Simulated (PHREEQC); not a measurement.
PHREEQC input (ion-association model, wateq4f.dat):

```
SOLUTION 1
  temp 25
  units mol/kgw
  pH 7 charge
  N(5) 0.03
  Cu(2) 0.015
  As(5) 0.00055
  Na 0.0011
END
```

Output (species under 1e-10 mol/kgw left out):

```
Initial solution 1.

-----------------------------Solution composition------------------------------

	Elements           Molality       Moles

	As(5)             5.500e-04   5.500e-04
	Cu(2)             1.500e-02   1.500e-02
	N(5)              3.000e-02   3.000e-02
	Na                1.100e-03   1.100e-03

----------------------------Description of solution----------------------------

                                       pH  =   5.361      Charge balance
                                       pe  =   4.000
                        Activity of water  =   0.999
                 Ionic strength (mol/kgw)  =   4.530e-02
                       Mass of water (kg)  =   1.000e+00
                 Total alkalinity (eq/kg)  =   5.500e-04
                       Temperature (°C)  =  25.00
                  Electrical balance (eq)  =   3.506e-11
 Percent error, 100*(Cat-|An|)/(Cat+|An|)  =   0.00
                               Iterations  =   7
                                  Total H  = 1.110141e+02
                                  Total O  = 5.559896e+01

----------------------------Distribution of species----------------------------

                                               Log       Log       Log    mole V
   Species          Molality    Activity  Molality  Activity     Gamma  cm³/mol

   H+              5.074e-06   4.353e-06    -5.295    -5.361    -0.067      0.00
   OH-             2.809e-09   2.298e-09    -8.551    -8.639    -0.087     (0)
   H2O             5.551e+01   9.992e-01     1.744    -0.000     0.000     18.07
As(5)         5.500e-04
   H2AsO4-         5.346e-04   4.420e-04    -3.272    -3.355    -0.083     (0)
   HAsO4-2         1.503e-05   7.026e-06    -4.823    -5.153    -0.330     (0)
   H3AsO4          3.799e-07   3.839e-07    -6.420    -6.416     0.005     (0)
Cu(2)         1.500e-02
   Cu+2            1.447e-02   7.153e-03    -1.840    -2.146    -0.306     (0)
   Cu2(OH)2+2      2.524e-04   1.180e-04    -3.598    -3.928    -0.330     (0)
   CuOH+           1.996e-05   1.642e-05    -4.700    -4.785    -0.085     (0)
   Cu(OH)2         7.794e-06   7.876e-06    -5.108    -5.104     0.005     (0)
N(5)          3.000e-02
   NO3-            3.000e-02   2.440e-02    -1.523    -1.613    -0.090     (0)
Na            1.100e-03
   Na+             1.100e-03   9.119e-04    -2.959    -3.040    -0.081     (0)

------------------------------Saturation indices-------------------------------

  Phase               SI** log IAP   log K(298 K,   1 atm)

  As2O5(cr)       -21.06    -12.83    8.23  As2O5
  Cu(OH)2          -0.06      8.58    8.64  Cu(OH)2
  Cu2(OH)3NO3       0.94     10.18    9.24  Cu2(OH)3NO3
  Cu3(AsO4)2:6w     5.80    -29.32  -35.12  Cu3(AsO4)2:6H2O
  H2(g)           -18.72    -21.87   -3.15  H2
  H2O(g)           -1.51     -0.00    1.51  H2O
  O2(g)           -45.74    -48.64   -2.89  O2
  Tenorite          0.96      8.58    7.62  CuO

**For a gas, SI = log10(fugacity). Fugacity = pressure * phi / 1 atm.
  For ideal gases, phi = 1.
```

Precipitation was switched off in this run. The solution is supersaturated, for example in Cu3(AsO4)2:6w, Cu2(OH)3NO3, so a real one may precipitate; this is no full list. Complexes and solids missing from the database can't appear. The database has no arsenate complexes of Cu. Rows of some solids may be left out of the saturation table. The pe isn't typed and stays at its default of 4, so the indices of metals, sulfur and redox gases mean little.
